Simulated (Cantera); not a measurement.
A perfectly stirred reactor is fed with 4.65 % C₂H₆, 20.1 % O₂, 75.3 % N₂, at 760 Torr; it is adiabatic with a 323 K inlet, and is followed from long to short residence time, starting on the burning branch (τ in s: 0.42, 0.14, 0.048, 0.016, 0.0055, 0.0018, 0.00063, 0.00021, 7.2e-05, 2.4e-05, 8.2e-06).

Cantera simulation using GRI-Mech 3.0 (53 species, 325 reactions); the numbers are that mechanism's predictions, not measurements.

x: mole fraction; the columns are a selection and need not sum to one.

| τ (s) | T (K) | x C₂H₆ | x O₂ | x CH₄ | x HCN | x H₂O |
|---|---|---|---|---|---|---|
| 0.42 | 2069 | 1.14e-7 | 0.0369 | 1.00e-7 | 4.50e-8 | 0.134 |
| 0.14 | 2064 | 3.17e-7 | 0.0373 | 2.06e-7 | 5.62e-8 | 0.134 |
| 0.048 | 2051 | 8.10e-7 | 0.0378 | 3.25e-7 | 6.36e-8 | 0.133 |
| 0.016 | 2026 | 2.00e-6 | 0.0387 | 4.80e-7 | 7.13e-8 | 0.132 |
| 0.0055 | 1986 | 4.68e-6 | 0.0401 | 8.17e-7 | 9.03e-8 | 0.130 |
| 0.0018 | 1929 | [?] | 0.0423 | [?] | [?] | 0.127 |
| 0.00063 | 1860 | [?] | 0.0453 | [?] | [?] | 0.124 |
| 0.00021 | 1766 | 8.72e-5 | 0.0510 | 2.29e-5 | 4.66e-7 | 0.120 |
| 7.2e-5 | 323 | 0.0465 | 0.201 | <1e-12 | <1e-12 | <1e-12 |
| 2.4e-5 | 323 | 0.0465 | 0.201 | <1e-12 | <1e-12 | <1e-12 |
| 8.2e-6 | 323 | 0.0465 | 0.201 | <1e-12 | <1e-12 | <1e-12 |

Q: Complete the blanks.

A: 
- 0.0018, x C₂H₆: 1.15e-5
- 0.0018, x CH₄: 1.87e-6
- 0.0018, x HCN: 1.41e-7
- 0.00063, x C₂H₆: 2.83e-5
- 0.00063, x CH₄: 5.33e-6
- 0.00063, x HCN: 2.40e-7
